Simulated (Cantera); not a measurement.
An adiabatic, constant-volume homogeneous reactor starts with C₂H₄ : O₂ : N₂ = 1 : 4 : 10.8 (molar parts), at 1675 K and 7500 Torr.

Model: GRI-Mech 3.0 (53 species, 325 reactions), integrated in Cantera. GRI-Mech 3.0 was tuned for natural gas; its chemistry of ethylene as a main component is partial and can be far from experiment. Above 3000 K some thermodynamic fits are extrapolated.

One state of this run: T (K) = 3274; P (bar) = 20.6; x C₂H₄ = <1e-12; x O₂ = 0.0616; x C₂H = <1e-12; x NO = 0.0302; x CO₂ = 0.0691; x C₂H₂ = <1e-12. x: mole fraction; the columns are a selection and need not sum to one.

Question: Which value of t (s) does it belong to?
A. 6.54e-6
B. 1.00e-6
C. 2.56e-6
D. 4.28e-5

Answer: D, 4.28e-5
